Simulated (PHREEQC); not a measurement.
Part of a PHREEQC output (ion-association model, phreeqc.dat) (species under 1e-09 mol/kgw left out):

```
Initial solution 1.

-----------------------------Solution composition------------------------------

	Elements           Molality       Moles

	Cl                1.400e-03   1.400e-03
	Mn(2)             1.800e-02   1.800e-02
	S(6)              1.800e-02   1.800e-02
	Zn                7.000e-04   7.000e-04

----------------------------Description of solution----------------------------

                                       pH  =   6.365      Charge balance
                                       pe  =   4.000
    Specific Conductance (µS/cm,  20°C)  = 2307
                        Density (g/cm³)  =   1.00091
                               Volume (L)  =   1.00190
                        Activity of water  =   0.999
                 Ionic strength (mol/kgw)  =   5.115e-02
                       Mass of water (kg)  =   1.000e+00
                 Total alkalinity (eq/kg)  =  -1.857e-18
                       Temperature (°C)  =  20.00
                  Electrical balance (eq)  =  -1.531e-14
 Percent error, 100*(Cat-|An|)/(Cat+|An|)  =  -0.00
                               Iterations  =   5
                                  Total H  = 1.110124e+02
                                  Total O  = 5.557822e+01

----------------------------Distribution of species----------------------------

                                               Log       Log       Log    mole V
   Species          Molality    Activity  Molality  Activity     Gamma  cm³/mol

   H+              5.051e-07   4.313e-07    -6.297    -6.365    -0.069      0.00
   OH-             1.955e-08   1.586e-08    -7.709    -7.800    -0.091     -4.10
   H2O             5.551e+01   9.995e-01     1.744    -0.000     0.000     18.05
Cl            1.400e-03
   Cl-             1.366e-03   1.112e-03    -2.864    -2.954    -0.089     18.08
   MnCl+           3.316e-05   2.736e-05    -4.479    -4.563    -0.083     -4.32
   ZnCl+           5.771e-07   4.710e-07    -6.239    -6.327    -0.088    -19.22
   ZnOHCl          1.661e-08   1.680e-08    -7.780    -7.775     0.005     (0)
   MnCl2           1.313e-08   1.329e-08    -7.882    -7.877     0.005     92.48
Mn(2)         1.800e-02
   Mn+2            1.252e-02   6.038e-03    -1.902    -2.219    -0.317    -18.82
   MnSO4           5.446e-03   5.510e-03    -2.264    -2.259     0.005     24.92
   MnCl+           3.316e-05   2.736e-05    -4.479    -4.563    -0.083     -4.32
   MnOH+           2.880e-07   2.376e-07    -6.541    -6.624    -0.083     (0)
   MnCl2           1.313e-08   1.329e-08    -7.882    -7.877     0.005     92.48
S(6)          1.800e-02
   SO4-2           1.225e-02   5.654e-03    -1.912    -2.248    -0.336     14.50
   MnSO4           5.446e-03   5.510e-03    -2.264    -2.259     0.005     24.92
   ZnSO4           2.480e-04   2.509e-04    -3.606    -3.600     0.005     22.58
   Zn(SO4)2-2      2.637e-05   1.199e-05    -4.579    -4.921    -0.342    -16.52
   HSO4-           2.595e-07   2.131e-07    -6.586    -6.671    -0.086     40.08
Zn            7.000e-04
   Zn+2            4.246e-04   1.969e-04    -3.372    -3.706    -0.334    -24.52
   ZnSO4           2.480e-04   2.509e-04    -3.606    -3.600     0.005     22.58
   Zn(SO4)2-2      2.637e-05   1.199e-05    -4.579    -4.921    -0.342    -16.52
   ZnCl+           5.771e-07   4.710e-07    -6.239    -6.327    -0.088    -19.22
   ZnOH+           4.141e-07   3.401e-07    -6.383    -6.468    -0.086     (0)
   ZnOHCl          1.661e-08   1.680e-08    -7.780    -7.775     0.005     (0)
   Zn(OH)2         1.315e-08   1.331e-08    -7.881    -7.876     0.005     (0)

------------------------------Saturation indices-------------------------------

  Phase               SI** log IAP   log K(293 K,   1 atm)

  H2(g)           -20.77    -23.86   -3.09  H2
  H2O(g)           -1.63     -0.00    1.63  H2O
  Hausmannite     -10.02     52.26   62.29  Mn3O4
  Manganite        -4.46     20.88   25.34  MnOOH
  O2(g)           -43.45    -46.30   -2.85  O2
  Pyrochroite      -4.69     10.51   15.20  Mn(OH)2
  Pyrolusite      -10.95     31.24   42.19  MnO2:H2O
  Zn(OH)2(e)       -2.48      9.02   11.50  Zn(OH)2

**For a gas, SI = log10(fugacity). Fugacity = pressure * phi / 1 atm.
  For ideal gases, phi = 1.
```

Problem. What share of the S does its main species hold, and what mean charge does dissolved S carry?

Solution. SO4-2 holds 68 % of the S; over all its species the charge per S is -1.36.

Precipitation was switched off in this run. Rows of some solids may be left out of the saturation table. The pe isn't typed and stays at its default of 4, so the indices of metals, sulfur and redox gases mean little.
